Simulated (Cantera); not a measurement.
Predominance diagram of Mg at 650 K against the partial pressures of O₂ and Cl₂ (log10, bar). Source: NASA polynomial tables (part measured, part estimated), evaluated in Cantera. Candidates: Mg(s), MgCl₂(s), MgO(s). Only these pure phases compete in this equilibrium. Not in the tables: oxide halides.

**Question.** Which phase is stable at these pairs, and which metal-bearing vapour leads over it? (-17.5, -44.3); (0, -48.7); (-15.5, -17.7); (-15.5, -13.3); (-25.2, -53.1); (-3.9, -22.1); (-21.4, -39.9)

**Answer.** 
| log p(O₂) | log p(Cl₂) | phase | chief vapour | log p (bar) |
|---|---|---|---|---|
| -17.5 | -44.3 | MgO(s) | Mg | -39.7 |
| 0 | -48.7 | MgO(s) | MgO | -43.3 |
| -15.5 | -17.7 | MgO(s) | MgCl₂ | -20.0 |
| -15.5 | -13.3 | MgO(s) | MgCl₂ | -15.6 |
| -25.2 | -53.1 | MgO(s) | Mg | -35.9 |
| -3.9 | -22.1 | MgO(s) | MgCl₂ | -30.2 |
| -21.4 | -39.9 | MgO(s) | Mg | -37.8 |
